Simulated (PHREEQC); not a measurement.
Part of a PHREEQC output (ion-association model, phreeqc.dat) (species under 1e-09 mol/kgw left out):

```
Initial solution 1.

-----------------------------Solution composition------------------------------

	Elements           Molality       Moles

	F                 8.400e-01   8.400e-01
	N(-3)             1.200e-01   1.200e-01
	Si                1.000e-01   1.000e-01

----------------------------Description of solution----------------------------

                                       pH  =   1.194      Charge balance
                                       pe  =   4.000
    Specific Conductance (µS/cm,  70°C)  = 62164
                        Density (g/cm³)  =   0.98883
                               Volume (L)  =   1.03279
                        Activity of water  =   0.991
                 Ionic strength (mol/kgw)  =   3.034e-01
                       Mass of water (kg)  =   1.000e+00
                 Total alkalinity (eq/kg)  =  -7.200e-01
                       Temperature (°C)  =  70.00
                  Electrical balance (eq)  =  -3.239e-13
 Percent error, 100*(Cat-|An|)/(Cat+|An|)  =  -0.00
                               Iterations  =  18
                                  Total H  = 1.118124e+02
                                  Total O  = 5.550622e+01

----------------------------Distribution of species----------------------------

                                               Log       Log       Log    mole V
   Species          Molality    Activity  Molality  Activity     Gamma  cm³/mol

   H+              8.338e-02   6.394e-02    -1.079    -1.194    -0.115      0.00
   H2O             5.551e+01   9.908e-01     1.744    -0.004     0.000     18.43
F             8.400e-01
   HF              2.349e-01   2.519e-01    -0.629    -0.599     0.030     13.74
   SiF6-2          1.000e-01   2.300e-02    -1.000    -1.638    -0.638     45.52
   HF2-            1.694e-03   1.206e-03    -2.771    -2.919    -0.147     23.24
   F-              1.681e-03   1.094e-03    -2.774    -2.961    -0.186     -1.43
N(-3)         1.200e-01
   NH4+            1.200e-01   7.397e-02    -0.921    -1.131    -0.210     18.57
   NH3             9.570e-09   1.026e-08    -8.019    -7.989     0.030     24.63
Si            1.000e-01
   SiF6-2          1.000e-01   2.300e-02    -1.000    -1.638    -0.638     45.52
   H4SiO4          1.738e-08   1.864e-08    -7.760    -7.730     0.030     49.70

------------------------------Saturation indices-------------------------------

  Phase               SI** log IAP   log K(343 K,   1 atm)

  Chalcedony       -4.62     -7.72   -3.10  SiO2
  H2(g)           -10.57    -13.71   -3.14  H2
  H2O(g)           -0.52     -0.00    0.51  H2O
  NH3(g)           -8.99     -7.99    1.00  NH3
  O2(g)           -49.27    -52.35   -3.09  O2
  Quartz           -4.32     -7.72   -3.40  SiO2
  SiO2(a)          -5.33     -7.72   -2.39  SiO2

**For a gas, SI = log10(fugacity). Fugacity = pressure * phi / 1 atm.
  For ideal gases, phi = 1.
```

**Question.** What share of the F does its main species hold, and what mean charge does dissolved F carry?

**Answer.** SiF6-2 holds 71 % of the F; over all its species the charge per F is -0.24.

Precipitation was switched off in this run. Complexes and solids missing from the database can't appear. Away from 25 °C the constants follow the database's enthalpies or fits; those with neither stay at their 25 °C values. SiF6-2 is the database's only silicon fluoride. Rows of some solids may be left out of the saturation table. The pe isn't typed and stays at its default of 4, so the indices of metals, sulfur and redox gases mean little. The printed conductance leaves out ions that have no diffusion coefficient in the database. Solids whose constants lack an enthalpy keep their 25 °C log K in the table.
